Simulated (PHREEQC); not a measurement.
PHREEQC input (ion-association model, wateq4f.dat):

```
SOLUTION_MASTER_SPECIES
  An  An-  0  An  62.0  # stands for a non-complexing anion
SOLUTION_SPECIES
  An- = An-
    -log_k 0
    -gamma 3.0 0
PHASES
  Fix_H+
    H+ = H+
    -log_k 0
SOLUTION 1
  temp 25
  units mmol/kgw
  pH 7 charge
  Cl 0.0916
  Pb 0.044
  Cu(2) 0.0018
  Na 10
  An 10
END
SELECTED_OUTPUT 1
  -reset false
  -pH true
  -pe true
  -ionic_strength true
  -water true
  -totals Cl Cu Na Pb Cu(1) Cu(2)
  -molalities Hfo_wOH Hfo_wOH2+ Hfo_wO- Hfo_sOH Hfo_sOH2+ Hfo_sO- Hfo_sOPb+ Hfo_wOPb+ Hfo_sOCu+ Hfo_wOCu+
  -saturation_indices Tenorite Atacamite Pb(OH)2 Cotunnite Laurionite Halite
USER_PUNCH 1
  -headings sigma psi
  10 PUNCH EDL("sigma", "Hfo"), EDL("psi", "Hfo")
PRINT
  -reset false
USE solution 1
SURFACE 1
  Hfo_wOH 0.000561798 600 0.25
  Hfo_sOH 1.40449e-05
EQUILIBRIUM_PHASES 1
  Fix_H+ -4 HAn 10
    -force_equality true
  O2(g) -0.68 10
END
# ... the last block is repeated for the other 16 points of pH, with NaOH or the acid as the point needs
```

Selected output (columns that matter, 17 of 17 rows; pH added in front):

```
pH	mu	Cl	Cu	Na	Pb	m_Hfo_wOH	m_Hfo_wOH2+	si_Tenorite	si_Atacamite	si_Pb(OH)2	si_Cotunnite	si_Halite	sigma	psi
4	0.010385	9.16e-05	1.782e-06	0.01	3.3437e-05	0.00022732	0.00033082	-5.5425	-11.27	-4.8095	-8.0589	-7.7119	0.21865	0.18498
4.5	0.010257	9.16e-05	1.7275e-06	0.01	3.0133e-05	0.00030458	0.00024809	-4.5551	-9.795	-3.8538	-8.1026	-7.7114	0.16324	0.17032
5	0.010186	9.16e-05	1.432e-06	0.01	2.6822e-05	0.00036123	0.00018039	-3.6364	-8.4573	-2.9043	-8.1527	-7.7111	0.11669	0.15331
5.5	0.010117	9.16e-05	6.5679e-07	0.01	1.626e-05	0.00039298	0.00012584	-2.9757	-7.6356	-2.1224	-8.3704	-7.7107	0.081449	0.13515
6	0.010058	9.16e-05	1.4011e-07	0.01	4.3972e-06	0.0004043	8.7435e-05	-2.6538	-7.4917	-1.6941	-8.9415	-7.7103	0.05524	0.11565
6.5	0.010065	9.16e-05	2.2467e-08	0.010035	6.8135e-07	0.00040712	6.6596e-05	-2.5056	-7.6952	-1.517	-9.7644	-7.7088	0.035173	0.093246
7	0.010076	9.16e-05	5.8332e-09	0.010059	9.1792e-08	0.00040638	5.5161e-05	-2.4197	-8.0234	-1.4265	-10.674	-7.7078	0.020763	0.068462
7.5	0.010084	9.16e-05	4.1044e-09	0.010075	1.3367e-08	0.00040427	4.8373e-05	-2.3622	-8.4085	-1.3684	-11.616	-7.7071	0.010777	0.042124
8	0.01009	9.16e-05	4.2094e-09	0.010087	2.506e-09	0.00040186	4.3887e-05	-2.32	-8.824	-1.3259	-12.573	-7.7066	0.0034634	0.014892
8.5	0.010097	9.16e-05	4.5409e-09	0.0101	6.6288e-10	0.00039914	4.0272e-05	-2.2827	-9.2495	-1.2886	-13.536	-7.7061	-0.0029323	-0.012652
9	0.010111	9.16e-05	4.9962e-09	0.010118	2.4697e-10	0.00039544	3.6529e-05	-2.2405	-9.6651	-1.2462	-14.494	-7.7053	-0.010128	-0.039963
9.5	0.010142	9.16e-05	5.709e-09	0.010158	1.3626e-10	0.00038937	3.1946e-05	-2.1824	-10.049	-1.188	-15.436	-7.7038	-0.01993	-0.066495
10	0.01023	9.16e-05	6.9633e-09	0.010256	1.2012e-10	0.0003785	2.6181e-05	-2.0963	-10.377	-1.1016	-16.35	-7.6999	-0.034341	-0.091687
10.5	0.010487	9.16e-05	9.3787e-09	0.010531	1.7493e-10	0.00035884	1.9439e-05	-1.9676	-10.62	-0.9722	-17.221	-7.6895	-0.055664	-0.11499
11	0.011277	9.16e-05	1.467e-08	0.011345	4.8372e-10	0.00032418	1.2447e-05	-1.7753	-10.737	-0.7787	-18.031	-7.6601	-0.08697	-0.13572
11.5	0.013768	9.16e-05	2.9807e-08	0.013872	3.3506e-09	0.00026436	6.169e-06	-1.4742	-10.639	-0.4739	-18.735	-7.5813	-0.13355	-0.15251
12	0.021852	9.1599e-05	1.0554e-07	0.022009	7.5947e-08	0.00016724	1.7739e-06	-0.952	-10.107	0.0661	-19.218	-7.4031	-0.20187	-0.16183
```

Along this series the solution becomes supersaturated in solids that the run did not let form, among them Pb(OH)2. The database's constant for dissolved Cu(OH)2 is higher than later reviews accept.
